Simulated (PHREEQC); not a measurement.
0.029 g of hydrous ferric oxide (600 m²/g; 0.2 weak and 0.005 strong sites per Fe, Dzombak-Morel constants, diffuse double layer) in 1 kg of water with 0.05 mol/kgw of an inert sodium salt and 0.048 mmol/kgw BaCl2 and 0.0044 mmol/kgw CuSO4, at 25 °C; the pH is set by adding NaOH or the inert anion's acid. Oxygen alone is held at its pressure in air (log pO2 = -0.68). The system is closed to CO2. Nothing may precipitate in this run.

The numbers come from PHREEQC with the ion-association model, wateq4f.dat.

| pH | Ba sorbed (%) | S sorbed (%) | Cu sorbed (%) | surface charge σ (C/m²) | surface potential ψ (mV) |
|---|---|---|---|---|---|
| 4 | 0.0 | 93.3 | 0.3 | 0.260 | 153 |
| 4.38 | 0.0 | 89.4 | 1.5 | 0.224 | 146 |
| 5.12 | 0.0 | 68.5 | 18.5 | 0.153 | 126 |
| 5.5 | 0.0 | 49.3 | 39.7 | 0.122 | 115 |
| 6.25 | 0.0 | 13.8 | 87.1 | 0.075 | 91 |
| 6.62 | 0.0 | 5.1 | 96.0 | 0.056 | 77 |
| 7.38 | 0.1 | 0.4 | 98.9 | 0.025 | 43 |
| 7.75 | 0.2 | 0.1 | 98.9 | 0.013 | 25 |
| 8.5 | 1.7 | 0.0 | 98.1 | -0.006 | -11 |
| 8.88 | 2.9 | 0.0 | 97.4 | -0.015 | -28 |
| 9.62 | 7.8 | 0.0 | 95.0 | -0.038 | -60 |
| 10 | 15.7 | 0.0 | 90.7 | -0.049 | -71 |

The database's constant for dissolved Cu(OH)2 is higher than later reviews accept.
